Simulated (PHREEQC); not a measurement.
Na2CO3 is added in steps, without added water, to 1 kg of water holding 7.6 mmol/kgw HF, 10 mmol/kgw NaF and 0.027 mmol/kgw H4SiO4, at 25 °C. O2 is buffered at 0.21 atm. CO2 from the air is kept out. The run lets Chalcedony, Nahcolite, Natron precipitate or redissolve, and no other solid.

Base run: PHREEQC, ion-association model, wateq4f.dat. Each further column changes one thing. The table gives pH.

| Na2CO3 added (mol) | base | diluted 10-fold with water | HF left out | NaF left out | no solid may form |
|---|---|---|---|---|---|
| 0 | 3.32 | 3.58 | 7.49 | 2.72 | 3.32 |
| 0.001087 | 3.54 | 9.74 | 10.46 | 3.02 | 3.54 |
| 0.002175 | 3.83 | 10.29 | 10.63 | 3.39 | 3.83 |
| 0.003263 | 4.38 | 10.47 | 10.72 | 4.01 | 4.38 |
| 0.00435 | 5.84 | 10.57 | 10.78 | 5.85 | 5.84 |
| 0.005437 | 6.47 | 10.64 | 10.82 | 6.49 | 6.47 |
| 0.006525 | 6.99 | 10.70 | 10.86 | 7.00 | 6.99 |
| 0.007613 | 8.19 | 10.74 | 10.89 | 8.22 | 8.19 |
| 0.0087 | 9.19 | 10.77 | 10.91 | 9.24 | 9.19 |

SiF6-2 is the database's only silicon fluoride.
